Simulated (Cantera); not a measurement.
Source: NASA polynomial tables (part measured, part estimated), evaluated in Cantera. Values are per mole of reaction as written; species without (g) are pure solids or liquids, kept so even where they would boil at 1 bar.

H2O2(g) + Sr ⇌ Sr(OH)2

```
T (K)  ΔH° (kJ)  ΔS° (J/K)  ΔG° (kJ)  log10 K   condensed phases
-----  --------  ---------  --------  -------  -----------------
825      -796.4     -140.2    -680.7    43.10  Sr(s), Sr(OH)2(l)
1025     -783.1     -125.8    -654.1    33.34  Sr(s), Sr(OH)2(l)
1225     -779.7     -123.3    -628.6    26.80  Sr(l), Sr(OH)2(l)
1425     -769.0     -115.2    -604.8    22.17  Sr(l), Sr(OH)2(l)
1625          ?          ?         ?        ?  Sr(l), Sr(OH)2(l)
1825          ?          ?         ?        ?  Sr(l), Sr(OH)2(l)
2025     -739.5      -97.9    -541.3    13.96  Sr(l), Sr(OH)2(l)
```

Task: Some entries are withheld; supply them.

Result: 
- 1625, ΔH° (kJ): -758.8
- 1625, ΔS° (J/K): -108.5
- 1625, ΔG° (kJ): -582.5
- 1625, log10 K: 18.72
- 1825, ΔH° (kJ): -749.0
- 1825, ΔS° (J/K): -102.8
- 1825, ΔG° (kJ): -561.3
- 1825, log10 K: 16.07
